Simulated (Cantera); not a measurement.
What does this Cantera script print?

```python
import numpy as np
import cantera as ct

gas = ct.Solution("gri30.yaml")
gas.TPX = 500, 100000, {'C2H6': 1, 'O2': 3.18, 'N2': 12}
flame = ct.FreeFlame(gas, width=0.04)
flame.set_refine_criteria(ratio=3, slope=0.08, curve=0.16)
flame.transport_model = "mixture-averaged"
flame.solve(loglevel=0, auto=True)
z, T = flame.grid, flame.T
thick = (T[-1] - T[0]) / np.gradient(T, z).max()
show = ['C2H6', 'O2', 'H2O', 'OH', 'H2', 'CH3']
print(f"laminar burning velocity  {flame.velocity[0] * 100:.3f} cm/s")
print(f"burnt temperature         {T[-1]:.1f} K")
print(f"thermal thickness         {thick * 1e3:.4f} mm")
print(f"grid points               {len(z)}")
z0 = z[flame.heat_release_rate.argmax()]
print(f"{'z/mm':>9s}{'T/K':>9s}{'u/(m/s)':>9s}" + "".join(f"{s:>11s}" for s in show))
rows = []
for k in (-3, -2, -1.5, -1, -0.5, -0.25, 0, 0.25, 0.5, 1, 2, 4, 8):
    zz = z0 + k * thick
    rows.append([k * thick, np.interp(zz, z, T), np.interp(zz, z, flame.velocity),
                 *(np.interp(zz, z, flame.X[gas.species_index(s)]) for s in show)])
    print(f"{rows[-1][0] * 1e3:9.3f}{rows[-1][1]:9.1f}{rows[-1][2]:9.3f}" + "".join(f"{x:11.3e}" for x in rows[-1][3:]))
```

Output:

```
laminar burning velocity  100.915 cm/s
burnt temperature         2361.1 K
thermal thickness         0.3091 mm
grid points               144
     z/mm      T/K  u/(m/s)       C2H6         O2        H2O         OH         H2        CH3
   -0.927    500.1    1.010  6.174e-02  1.963e-01  2.876e-05  2.276e-14  1.115e-03  1.927e-10
   -0.618    502.2    1.017  6.158e-02  1.957e-01  3.882e-04  1.001e-11  3.507e-03  3.408e-09
   -0.464    509.0    1.034  6.132e-02  1.946e-01  1.441e-03  1.625e-10  6.352e-03  1.829e-08
   -0.309    562.3    1.152  5.990e-02  1.891e-01  8.168e-03  3.905e-08  1.223e-02  6.371e-07
   -0.155    953.9    2.009  4.406e-02  1.529e-01  4.671e-02  2.352e-05  2.221e-02  3.199e-04
   -0.077   1385.3    2.990  1.972e-02  1.094e-01  8.493e-02  2.348e-04  2.735e-02  2.718e-03
    0.000   1787.7    3.936  1.438e-03  6.042e-02  1.216e-01  2.147e-03  2.799e-02  2.923e-03
    0.077   1959.8    4.325  6.050e-06  3.127e-02  1.394e-01  6.102e-03  2.261e-02  3.140e-04
    0.155   2005.7    4.411  4.849e-09  2.014e-02  1.439e-01  8.342e-03  1.927e-02  1.674e-05
    0.309   2048.2    4.477  3.370e-14  1.423e-02  1.440e-01  9.193e-03  1.854e-02  5.370e-08
    0.618   2100.8    4.569  1.379e-19  1.162e-02  1.452e-01  9.029e-03  1.834e-02  9.879e-12
    1.237   2165.4    4.690  1.126e-25  9.438e-03  1.493e-01  8.374e-03  1.704e-02  8.475e-15
    2.473   2235.2    4.819 -1.330e-29  6.994e-03  1.542e-01  7.262e-03  1.524e-02  5.012e-15
```

Computed with Cantera and GRI-Mech 3.0 (53 species, 325 reactions). Burning velocities carry a grid error of a few per cent, more on coarse grids.
